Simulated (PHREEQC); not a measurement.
Solution (25 °C and 50 atm): 0.0015 mol/kgw MgCl2, 0.0011 mol/kgw Na2CO3 and 5.7e-05 mol/kgw NaCl. Closed to the air; pH follows from the charge balance.

Model: Pitzer model, pitzer.dat, run in PHREEQC.

This is a speciation only: nothing precipitates in the calculation.

Problem. What pH does the model give?

Solution. pH 10.39.

Problem. In which forms is C present?

Solution. CO3-2 47 %, HCO3- 29 %, MgCO3 23 % of the C.

Saturation is exceeded, for instance for Brucite, Magnesite (slow to form); the values hold only as long as no solid forms. Under pressure, the constants of complexes without a molar volume in the database are unreliable.
